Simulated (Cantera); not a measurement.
What does this Cantera script print?

```python
import numpy as np
import cantera as ct

gas_names = [...]  # 95 gases of nasa_gas.yaml made of C, F, H
cond_names = """
    C(gr) C6H6(L) C7H8(L) C8H18(L),n-octa
""".split()


# ... load() reads the species with a 1 bar reference pressure and builds the phases ...
atoms = {
    'CHF3': {'C': 1, 'H': 1, 'F': 3},
    'F2': {'F': 2},
}
top_T = {'C(gr)': 4500}  # K; cautious upper limits of use, not melting points


# ... equilibrate(T, P, feed) seeds the gas with the atoms and calls Mixture.equilibrate('TP', solver="vcs", rtol=1e-11, max_steps=5000) ...
results = []
feed = {'CHF3': 1, 'F2': 0.017}  # mol
T = 2775  # K
P = 2900  # Pa
mix = equilibrate(T, P, feed)
results.append((T, P, feed, dict(zip(mix.species_names, mix.species_moles))))
print(gas.report(threshold=1e-05))
for i in range(1, mix.n_phases):
    print(f"{mix.phase(i).name:16s} {mix.phase_moles(i):12.5e} mol")
```

It prints:

```
       temperature   2775 K
          pressure   2900 Pa
           density   0.0029856 kg/m^3
  mean mol. weight   23.754 kg/kmol
   phase of matter   gas

                          1 kg             1 kmol
                     ---------------   ---------------
          enthalpy       -1.6371e+05       -3.8887e+06  J
   internal energy        -1.135e+06       -2.6961e+07  J
           entropy             11823        2.8085e+05  J/K
    Gibbs function       -3.2973e+07       -7.8324e+08  J
 heat capacity c_p            1339.1             31808  J/K
 heat capacity c_v            989.06             23494  J/K

                      mass frac. Y      mole frac. X     chem. pot. / RT
                     ---------------   ---------------   ---------------
                 C        8.7189e-05        0.00017243           -3.5098
                CF          0.042437          0.032507           -26.967
               CF2           0.26599           0.12635           -50.424
               CF3         0.0024344        0.00083797           -73.881
               CF4         0.0014632        0.00039495           -97.337
                C2        7.8436e-05         7.756e-05           -7.0196
              C2F2          9.28e-05        3.5543e-05           -53.933
                C3         0.0012109        0.00079825           -10.529
                 F           0.37365           0.46717           -23.457
                 H        2.5957e-05        0.00061168           -18.634
                HF           0.31249           0.37102           -42.091
     [  +84 minor]        3.5723e-05         1.923e-05

C(gr)             5.61584e-01 mol
```

These are equilibrium values from Cantera (NASA tables, ideal gas, pure condensed phases), not measurements of a reactor.
